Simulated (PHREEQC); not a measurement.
0.016 mol of Quartz (SiO2) reacts with 1 kg of water at 25 °C by the database's rate law, with 85 m² per mol, salt factor 1. Oxygen alone is held at its pressure in air (log pO2 = -0.68). No CO2 enters from the air. Nothing may precipitate in this run.

Base run: PHREEQC, ion-association model, phreeqc.dat. Each further column changes one thing. The table gives dissolved Si (mol/kgw).

| time (s) | base | surface area ten times larger | temperature from 25 to 40 °C |
|---|---|---|---|
| 1000 | 2.76e-11 | 2.76e-10 | 1.57e-10 |
| 2510 | 6.94e-11 | 6.94e-10 | 3.95e-10 |
| 6310 | 1.74e-10 | 1.74e-9 | 9.92e-10 |
| 15800 | 4.37e-10 | 4.37e-9 | 2.48e-9 |
| 63100 | 1.74e-9 | 1.74e-8 | 9.92e-9 |
| 158000 | 4.37e-9 | 4.37e-8 | 2.48e-8 |
| 398000 | 1.10e-8 | 1.10e-7 | 6.26e-8 |
| 1000000 | 2.76e-8 | 2.76e-7 | 1.57e-7 |

 At this temperature some constants are extrapolated from 25 °C, and those without enthalpy data are left unchanged.
